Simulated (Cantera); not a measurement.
**Stirred combustor or abatement burner**

A perfectly stirred reactor is fed with 6.18 % C2H6, 19.7 % O2, 74.2 % N2, equivalence ratio 1.1, at 2000000 Pa; it is adiabatic with a 325 K inlet, and is followed from long to short residence time, starting on the burning branch (τ in s: 0.37, 0.12, 0.038, 0.012, 0.0039, 0.0013, 0.0004, 0.00013, 4.2e-05).

Model: GRI-Mech 3.0 (53 species, 325 reactions), integrated in Cantera. The pressure lies above the range GRI-Mech 3.0 was tuned for (to about 10 atm).

```csv
τ (s),T (K),x C2H6,x O2,x OH,x HCN,x H2O2,x C2H,x H
0.37,2294,1.19e-8,6.98e-5,0.000587,1.18e-7,2.68e-8,4.42e-10,0.000212
0.12,2294,3.63e-8,8.62e-5,0.000611,3.30e-7,2.95e-8,1.36e-9,0.000221
0.038,2292,1.12e-7,0.000133,0.000677,8.70e-7,3.75e-8,4.21e-9,0.000246
0.012,2289,3.36e-7,0.000251,0.000826,1.96e-6,5.83e-8,1.27e-8,0.000304
0.0039,2283,9.46e-7,0.000513,0.00110,3.67e-6,1.06e-7,3.53e-8,0.000412
0.0013,2271,2.51e-6,0.00104,0.00150,6.07e-6,2.02e-7,8.83e-8,0.000590
0.00040,2250,7.01e-6,0.00218,0.00206,9.76e-6,3.89e-7,2.15e-7,0.000882
0.00013,2217,1.90e-5,0.00425,0.00262,1.48e-5,6.91e-7,4.59e-7,0.00126
4.2e-5,2157,5.79e-5,0.00852,0.00286,2.16e-5,1.25e-6,9.16e-7,0.00163
```
x: mole fraction; the columns are a selection and need not sum to one.
